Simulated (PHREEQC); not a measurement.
Make-up at 25 °C: 0.0046 mol MgSO4 per kg of water. Closed to the air; pH follows from the charge balance.

Equilibrium calculation in PHREEQC: Pitzer model, pitzer.dat.

Problem. Give the saturation index SI = log(IAP/K) of Epsomite (MgSO4:7H2O), Kieserite (MgSO4:H2O), Hexahydrite (MgSO4:6H2O), Brucite (Mg(OH)2), before anything precipitates. Which could form?

Solution. Epsomite -3.38; Kieserite -4.96; Hexahydrite -3.66; Brucite -5.78. All of them are undersaturated.
